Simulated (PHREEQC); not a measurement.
Part of a PHREEQC output (ion-association model, wateq4f.dat) (species under 1e-09 mol/kgw left out):

```
Initial solution 1.

-----------------------------Solution composition------------------------------

	Elements           Molality       Moles

	C(4)              1.200e-02   1.200e-02
	I                 1.500e+00   1.500e+00
	Li                2.400e-02   2.400e-02
	N(-3)             4.200e-03   4.200e-03
	Na                1.500e+00   1.500e+00
	S(-2)             4.200e-03   4.200e-03

----------------------------Description of solution----------------------------

                                       pH  =   8.555      Charge balance
                                       pe  =   4.000
                        Activity of water  =   0.948
                 Ionic strength (mol/kgw)  =   1.516e+00
                       Mass of water (kg)  =   1.000e+00
                 Total alkalinity (eq/kg)  =   2.820e-02
                       Total CO2 (mol/kg)  =   1.200e-02
                       Temperature (°C)  =  68.00
                  Electrical balance (eq)  =  -2.093e-16
 Percent error, 100*(Cat-|An|)/(Cat+|An|)  =  -0.00
                               Iterations  =   9
                                  Total H  = 1.110336e+02
                                  Total O  = 5.554230e+01

----------------------------Distribution of species----------------------------

                                               Log       Log       Log    mole V
   Species          Molality    Activity  Molality  Activity     Gamma  cm³/mol

   OH-             9.065e-05   4.763e-05    -4.043    -4.322    -0.279     (0)
   H+              3.886e-09   2.784e-09    -8.410    -8.555    -0.145      0.00
   H2O             5.551e+01   9.484e-01     1.744    -0.023     0.000     18.40
C(4)          1.200e-02
   NaCO3-          8.631e-03   5.303e-03    -2.064    -2.276    -0.212     (0)
   HCO3-           2.445e-03   1.502e-03    -2.612    -2.823    -0.212     (0)
   NaHCO3          6.375e-04   9.038e-04    -3.196    -3.044     0.152     (0)
   CO3-2           2.806e-04   3.999e-05    -3.552    -4.398    -0.846     (0)
   CO2             6.260e-06   8.875e-06    -5.203    -5.052     0.152     (0)
I             1.500e+00
   I-              1.500e+00   1.325e+00     0.176     0.122    -0.054     (0)
Li            2.400e-02
   Li+             2.400e-02   1.527e-02    -1.620    -1.816    -0.196     (0)
N(-3)         4.200e-03
   NH3             3.011e-03   3.011e-03    -2.521    -2.521     0.000     (0)
   NH4+            1.189e-03   1.050e-03    -2.925    -2.979    -0.054     (0)
Na            1.500e+00
   Na+             1.491e+00   1.070e+00     0.173     0.029    -0.144     (0)
   NaCO3-          8.631e-03   5.303e-03    -2.064    -2.276    -0.212     (0)
   NaHCO3          6.375e-04   9.038e-04    -3.196    -3.044     0.152     (0)
S(-2)         4.200e-03
   HS-             4.174e-03   2.193e-03    -2.379    -2.659    -0.279     (0)
   H2S             1.643e-05   2.329e-05    -4.784    -4.633     0.152     (0)
   S-2             9.731e-06   1.248e-06    -5.012    -5.904    -0.892     (0)

------------------------------Saturation indices-------------------------------

  Phase               SI** log IAP   log K(341 K,   1 atm)

  CO2(g)           -3.22     -5.05   -1.83  CO2
  H2(g)           -25.11    -28.42   -3.31  H2
  H2O(g)           -0.56     -0.02    0.54  H2O
  H2S(g)           -3.21     -4.63   -1.42  H2S
  Nahcolite        -2.59     -2.79   -0.20  NaHCO3
  Natron           -4.71     -4.57    0.14  Na2CO3:10H2O
  NH3(g)           -3.54     -2.52    1.02  NH3
  O2(g)           -20.37    -23.45   -3.08  O2
  Sulfur           16.39      2.10  -14.30  S
  Thermonatrite    -4.23     -4.36   -0.13  Na2CO3:H2O
  Trona            -4.72     -7.18   -2.46  NaHCO3:Na2CO3:2H2O

**For a gas, SI = log10(fugacity). Fugacity = pressure * phi / 1 atm.
  For ideal gases, phi = 1.
```

Q: What share of the N does its main species hold, and what mean charge does dissolved N carry?

A: NH3 holds 72 % of the N; over all its species the charge per N is 0.28.

This is a speciation only: nothing precipitates in the calculation. Ionic strength above about 0.7 mol/kgw puts this run outside the model's range. Away from 25 °C the constants follow the database's enthalpies or fits; those with neither stay at their 25 °C values. The polysulfide entries of wateq4f.dat were taken out for this run. Rows of some solids may be left out of the saturation table. The pe isn't typed and stays at its default of 4, so the indices of metals, sulfur and redox gases mean little. Solids whose constants lack an enthalpy keep their 25 °C log K in the table.
